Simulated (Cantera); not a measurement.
What does this Cantera script print?

```python
import numpy as np
import cantera as ct

gas = ct.Solution("gri30.yaml")


def delay(T, t_max=10):
    gas.TPX = T, 100000, {'C2H4': 1, 'O2': 2.5, 'N2': 9.4}
    reactor = ct.IdealGasConstPressureReactor(gas, clone=False)
    net = ct.ReactorNet([reactor])
    net.rtol, net.atol = 1e-8, 1e-16
    while net.time < t_max:
        t_old, T_old = net.time, reactor.T
        net.step()
        if reactor.T > T + 400:  # ignition: a rise of 400 K
            return t_old + (T + 400 - T_old) / (reactor.T - T_old) * (net.time - t_old)
    return np.nan


taus = []
for T in [1473, 1548, 1623, 1698, 1773]:
    taus.append(delay(T))
    print(f"T0 = {T:6g} K   tau = {taus[-1]:.4e} s")

# d ln(tau) / d ln(k), from doubling and halving each rate constant
T, sens = 1698, []
for i in range(gas.n_reactions):
    gas.set_multiplier(2.0, i)
    up = delay(T)
    gas.set_multiplier(0.5, i)
    down = delay(T)
    gas.set_multiplier(1.0, i)
    sens.append((np.log(up / down) / np.log(4.0), gas.reaction(i).equation))
sens.sort(key=lambda x: -abs(x[0]))
print(f"sensitivities at {T} K")
for s, eq in sens[:10]:
    print(f"{s:8.3f}  {eq}")
```

Result:

```
T0 =   1473 K   tau = 3.4483e-05 s
T0 =   1548 K   tau = 2.5184e-05 s
T0 =   1623 K   tau = 1.9277e-05 s
T0 =   1698 K   tau = 1.5252e-05 s
T0 =   1773 K   tau = 1.2364e-05 s
sensitivities at 1698 K
  -0.470  C2H3 + O2 <=> CH2CHO + O
  -0.331  H + O2 <=> O + OH
  -0.330  C2H4 + O <=> CH2CHO + H
   0.250  C2H4 + O <=> CH3 + HCO
   0.209  C2H3 + O2 <=> CH2O + HCO
  -0.153  HCO + M <=> CO + H + M
  -0.142  C2H4 + OH <=> C2H3 + H2O
   0.125  HCO + O2 <=> CO + HO2
  -0.074  C2H3 + H (+M) <=> C2H4 (+M)
  -0.073  CH2CO + H (+M) <=> CH2CHO (+M)
```

Detailed kinetics in Cantera: GRI-Mech 3.0 (53 species, 325 reactions). GRI-Mech 3.0 was tuned for natural gas; its chemistry of ethylene as a main component is partial and can be far from experiment. Where the delays flatten at high temperature, the 400 K rule measures the pace of heat release, not the induction time.
